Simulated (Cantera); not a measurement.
Charge: 1 mol SiC, 0.065 mol CO₂, a varied amount of H₂, held at 7.50 Torr.

Cantera equilibrium calculation (NASA polynomials, part measured and part estimated; ideal gas, pure solids and liquids). Candidate condensed phases: C, C₆H₆, C₇H₈, C₈H₁₈, H₂O, Si, SiC, SiO₂; 123 gas species. Mutual solubility and eutectic melting of coexisting phases are not modelled. The tables hold silica as quartz up to 1696 K and as liquid above; real silica turns to tridymite and cristobalite and melts near 1996 K. Rates play no part.

Q: What condenses at these points (T in K, n(H₂) in mol): (1398, 40); (1698, 61); (1698, 20); (1298, 8.4); (1598, 8.4)?

A: 
```tsv
T (K)	n(H₂) in mol	condensed phases	Si condensed (%)
1398	40	SiC	96.7
1698	61	SiC	96.7
1698	20	SiC	96.7
1298	8.4	SiC + SiO₂	99.9
1598	8.4	SiC	96.7
```
